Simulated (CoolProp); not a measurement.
The fluid at 298.15 K and 0.37 MPa flows at 0.17 m/s in a round tube of 10 mm bore and 15 µm roughness, fully developed (64/Re and Nu = 3.66 if laminar; Colebrook and Gnielinski if turbulent). The same conditions are run with several fluids, on thermodynamics alone (safety and materials aside).

Values from CoolProp's reference Helmholtz-energy equation of state of each fluid (methane: Setzmann 1991; CH2F2 (R32): Tillner-Roth 1997; CHF3 (R23): Penoncello 2003; R410A: Lemmon 2003; normal hydrogen: Leachman 2009). Blends and air are pseudo-pure fits.

Problem. Rank methane, CH2F2 (R32), CHF3 (R23), R410A, normal hydrogen by Reynolds number, highest first.

Solution. R410A (1490), CHF3 (R23) (1230), CH2F2 (R32) (1030), methane (365), normal hydrogen (57.3)

```csv
fluid,Darcy friction factor,pressure drop (Pa/m),heat-transfer coefficient (W/(m² K)),mass flow (kg/h)
methane,0.175,0.611,12.6,0.116
CH2F2 (R32),0.0618,0.728,5.10,0.391
CHF3 (R23),0.0522,0.812,5.13,0.517
R410A,0.0428,0.705,4.99,0.548
normal hydrogen,1.12,0.484,68.1,0.0144
```

Transport values come from each fluid's own correlations; those of CH2F2 (R32) are estimates that may be off by 10 % or more.
